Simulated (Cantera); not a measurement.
Cantera run:

```python
import numpy as np
import cantera as ct

gas_names = """
    C CCL CCL2 CCL3 CCL4 CH CHCL CHCL3 CH2 CH2CL2 CH3 CH3CL CH4 C2 C2CL2 C2CL4 C2CL6 C2H C2HCL
    C2H2,acetylene C2H2,vinylidene C2H3,vinyl C2H4 C2H5 C2H6 C3 C3H3,propargyl C3H4,allene C3H4,propyne
    C3H4,cyclo- C3H5,allyl C3H6,propylene C3H6,cyclo- C3H7,n-propyl C3H7,i-propyl C3H8 C4 C4H2
    C4H4,1,3-cyclo- C4H6,butadiene C4H6,2-butyne C4H6,cyclo- C4H8,1-butene C4H8,cis2-buten
    C4H8,tr2-butene C4H8,isobutene C4H8,cyclo- C4H9,n-butyl C4H9,i-butyl C4H9,s-butyl C4H9,t-butyl
    C4H10,isobutane C4H10,n-butane C5 C5H6,1,3cyclo- C5H8,cyclo- C5H10,1-pentene C5H10,cyclo-
    C5H11,pentyl C5H11,t-pentyl C5H12,n-pentane C5H12,i-pentane CH3C(CH3)2CH3 C6H2 C6H5,phenyl C6H6
    C6H10,cyclo- C6H12,1-hexene C6H12,cyclo- C6H13,n-hexyl C7H7,benzyl C7H8 C7H14,1-heptene
    C7H15,n-heptyl C7H16,n-heptane C8H8,styrene C8H10,ethylbenz C8H16,1-octene C8H17,n-octyl
    C8H18,isooctane C8H18,n-octane C9H19,n-nonyl C10H8,naphthale C10H21,n-decyl C12H9,o-bipheny
    C12H10,bipheny CL CL2 H HCL H2 Si SiC SiC2 SiC4H12 SiCL SiCL2 SiCL3 SiCL4 SiH SiHCL3 SiH2 SiH2CL2
    SiH3 SiH3CL SiH4 Si2 Si2C Si3
""".split()
cond_names = """
    C(gr) C6H6(L) C7H8(L) C8H18(L),n-octa Si(cr) Si(L) SiC(b)
""".split()


def load(file, names, dense=False):
    # The tables refer to 1 bar. Condensed volumes are neglected.
    table = {s.name: s for s in ct.Species.list_from_file(file)}
    out = []
    for n in names:
        d = dict(table[n].input_data)
        d["thermo"] = dict(d["thermo"], **{"reference-pressure": 1e5})
        if dense:
            d["equation-of-state"] = {"model": "constant-volume", "density": "1e6 g/cm^3"}
        out.append(ct.Species.from_dict(d))
    return out


gas = ct.Solution(thermo="ideal-gas", species=load("nasa_gas.yaml", gas_names))
cond = {s.name: ct.Solution(thermo="fixed-stoichiometry", species=[s], name=s.name)
        for s in load("nasa_condensed.yaml", cond_names, dense=True)}
atoms = {
    'CH3SiCl3': {'C': 1, 'H': 3, 'Si': 1, 'CL': 3},
    'H2': {'H': 2},
}
top_T = {'C(gr)': 4500, 'SiC(b)': 3050}  # K; cautious upper limits of use, not melting points


def equilibrate(T, P, feed):
    n = {}
    for name, mol in feed.items():
        for a, k in atoms[name].items():
            n[a] = n.get(a, 0.0) + k * mol
    gas.TPX = T, P, n
    mass = sum(n.values()) * gas.mean_molecular_weight
    gas.equilibrate("TP")
    valid = [c for c in cond.values() if c.min_temp <= T <= top_T.get(c.name, c.max_temp)]
    mix = ct.Mixture([(gas, mass / gas.mean_molecular_weight)] + [(c, 0.0) for c in valid])
    mix.T, mix.P = T, P
    mix.equilibrate("TP", solver="vcs", rtol=1e-11, max_steps=5000)
    return mix


results = []
feed = {'CH3SiCl3': 1, 'H2': 160}  # mol
P = 41000  # Pa
for T in [973, 1123, 1273, 1423, 1573, 1723, 1873, 2023, 2173]:
    mix = equilibrate(T, P, feed)
    results.append((T, P, feed, dict(zip(mix.species_names, mix.species_moles))))

top = {s: max(r[3][s] / sum(r[3][g] for g in gas_names) for r in results) for s in gas_names}
cols = sorted((s for s in top if top[s] > 1e-06), key=lambda s: -top[s])[:8]
seen = [c for c in cond_names if any(r[3].get(c, 0) > 1e-12 for r in results)]
print("log10 of partial pressures in bar; condensed amounts in mol")
print(f"{'T/K':>10s}" + "".join(f"{s[:9]:>10s}" for s in cols + seen))
for T, P, feed, n in results:
    ng = sum(n[g] for g in gas_names)
    print(f"{T:10.4g}" + "".join(f"{np.log10(max(n[s] / ng * P / 1e5, 1e-99)):10.3f}" for s in cols)
          + "".join(f"{n.get(c, 0):10.4g}" for c in seen))
```

Output:

```
log10 of partial pressures in bar; condensed amounts in mol
       T/K        H2       HCL         H       CH4     SiCL4    SiHCL3 C2H2,acet        Si    SiC(b)
       973    -0.394    -2.294    -9.163    -3.167    -3.337    -3.687   -12.639   -18.427    0.7304
      1123    -0.395    -2.150    -7.568    -3.846    -4.218    -4.228   -11.099   -14.659    0.9434
      1273    -0.395    -2.130    -6.344    -4.296    -5.313    -4.977    -9.781   -11.857    0.9799
      1423    -0.395    -2.127    -5.375    -4.406    -6.473    -5.851    -8.251    -9.895    0.9844
      1573    -0.395    -2.127    -4.589    -4.430    -7.478    -6.624    -6.887    -8.376    0.9851
      1723    -0.395    -2.127    -3.937    -4.456    -8.300    -7.255    -5.775    -7.117    0.9847
      1873    -0.396    -2.128    -3.388    -4.549    -8.921    -7.714    -4.986    -5.991    0.9802
      2023    -0.397    -2.131    -2.920    -4.701    -9.381    -8.036    -4.464    -4.960     0.964
      2173    -0.399    -2.136    -2.516    -4.814    -9.800    -8.335    -3.979    -4.092    0.9066
```

Cantera equilibrium calculation (NASA polynomials, part measured and part estimated; ideal gas, pure solids and liquids). The feed counts by its element totals alone. The tables' values for SiCl, SiCl3 are old estimates; treat these amounts as uncertain. Gases not in the tables: Si2H6 and higher silanes.
